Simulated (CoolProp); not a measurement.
A single-stage vapour-compression cycle with the fluid: evaporating at 287.15 K (dew point), condensing at 336.15 K (bubble point), superheat 8 K, subcooling 5 K, compressor efficiency 0.65, no pressure losses. The same conditions are run with several fluids, on thermodynamics alone (safety and materials aside).

The numbers come from the reference Helmholtz-energy equation of state of each fluid (diethyl ether: Thol 2014; R22: Kamei 1995; n-perfluorohexane: Gao 2022; n-hexane: Thol 2019; R134a: Tillner-Roth 1994; neopentane: Lemmon 2006) in CoolProp.

| fluid | cooling COP | pressure ratio | discharge temperature (K) | refrigerating effect (kJ/kg) | volumetric capacity (kJ/m³) |
|---|---|---|---|---|---|
| diethyl ether | 3.23 | 5.49 | 350.8 | 284 | 405 |
| R22 | 2.90 | 3.38 | 381.3 | 142 | 4390 |
| n-perfluorohexane | 2.72 | 6.94 | 336.2 | 55.5 | 138 |
| n-hexane | 3.26 | 6.90 | 346.8 | 284 | 123 |
| R134a | 2.92 | 3.82 | 360.7 | 130 | 2870 |
| neopentane | 3.07 | 4.18 | 341.9 | 221 | 808 |

The compression ends wet for: n-perfluorohexane.
